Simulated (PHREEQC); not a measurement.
Part of a PHREEQC output (ion-association model, wateq4f.dat) (species under 1e-09 mol/kgw left out):

```
Initial solution 1.

-----------------------------Solution composition------------------------------

	Elements           Molality       Moles

	Cl                5.800e-01   5.800e-01
	Na                1.300e-04   1.300e-04
	Ni                2.900e-01   2.900e-01
	S(6)              6.500e-05   6.500e-05

----------------------------Description of solution----------------------------

                                       pH  =   5.862      Charge balance
                                       pe  =   4.000
                        Activity of water  =   0.988
                 Ionic strength (mol/kgw)  =   6.385e-01
                       Mass of water (kg)  =   1.000e+00
                 Total alkalinity (eq/kg)  =   2.345e-16
                       Temperature (°C)  =   5.00
                  Electrical balance (eq)  =   3.693e-18
 Percent error, 100*(Cat-|An|)/(Cat+|An|)  =   0.00
                               Iterations  =   7
                                  Total H  = 1.110124e+02
                                  Total O  = 5.550648e+01

----------------------------Distribution of species----------------------------

                                               Log       Log       Log    mole V
   Species          Molality    Activity  Molality  Activity     Gamma  cm³/mol

   H+              1.803e-06   1.373e-06    -5.744    -5.862    -0.118      0.00
   OH-             2.145e-09   1.332e-09    -8.669    -8.875    -0.207     (0)
   H2O             5.551e+01   9.875e-01     1.744    -0.005     0.000     18.02
Cl            5.800e-01
   Cl-             4.450e-01   2.826e-01    -0.352    -0.549    -0.197     (0)
   NiCl+           5.797e-02   4.349e-02    -1.237    -1.362    -0.125     (0)
   NiCl2           3.852e-02   4.462e-02    -1.414    -1.350     0.064     (0)
Na            1.300e-04
   Na+             1.300e-04   9.295e-05    -3.886    -4.032    -0.146     (0)
   NaSO4-          2.810e-09   1.925e-09    -8.551    -8.716    -0.164     (0)
Ni            2.900e-01
   Ni+2            1.935e-01   6.127e-02    -0.713    -1.213    -0.499     (0)
   NiCl+           5.797e-02   4.349e-02    -1.237    -1.362    -0.125     (0)
   NiCl2           3.852e-02   4.462e-02    -1.414    -1.350     0.064     (0)
   NiSO4           4.059e-05   4.702e-05    -4.392    -4.328     0.064     (0)
   NiOH+           1.796e-06   1.347e-06    -5.746    -5.871    -0.125     (0)
   Ni(OH)2         2.735e-09   3.168e-09    -8.563    -8.499     0.064     (0)
S(6)          6.500e-05
   NiSO4           4.059e-05   4.702e-05    -4.392    -4.328     0.064     (0)
   SO4-2           2.441e-05   4.733e-06    -4.612    -5.325    -0.712     (0)
   NaSO4-          2.810e-09   1.925e-09    -8.551    -8.716    -0.164     (0)

------------------------------Saturation indices-------------------------------

  Phase               SI** log IAP   log K(278 K,   1 atm)

  Bunsenite        -3.20     10.51   13.71  NiO
  H2(g)           -19.72    -22.78   -3.06  H2
  H2O(g)           -2.07     -0.01    2.06  H2O
  Halite           -6.11     -4.58    1.53  NaCl
  Mirabilite      -11.33    -13.44   -2.11  Na2SO4:10H2O
  Morenosite       -4.06     -6.58   -2.51  NiSO4:7H2O
  Ni(OH)2           1.31     10.50    9.20  Ni(OH)2
  Ni4(OH)6SO4      -7.04     24.96   32.00  Ni4(OH)6SO4
  O2(g)           -51.03    -53.75   -2.71  O2
  Retgersite       -4.47     -6.57   -2.10  NiSO4:6H2O
  Thenardite      -13.24    -13.39   -0.15  Na2SO4

**For a gas, SI = log10(fugacity). Fugacity = pressure * phi / 1 atm.
  For ideal gases, phi = 1.
```

Question: What share of the S does its main species hold, and what mean charge does dissolved S carry?

Answer: NiSO4 holds 62 % of the S; over all its species the charge per S is -0.75.

Precipitation was switched off in this run. Species that the database lacks are ignored. In wateq4f.dat the enthalpy of Ni(OH)2 has the wrong sign, so its saturation index can't be trusted away from 25 °C. At this temperature some constants are extrapolated from 25 °C, and those without enthalpy data are left unchanged. Rows of some solids may be left out of the saturation table. The pe isn't typed and stays at its default of 4, so the indices of metals, sulfur and redox gases mean little. Solids whose constants lack an enthalpy keep their 25 °C log K in the table.
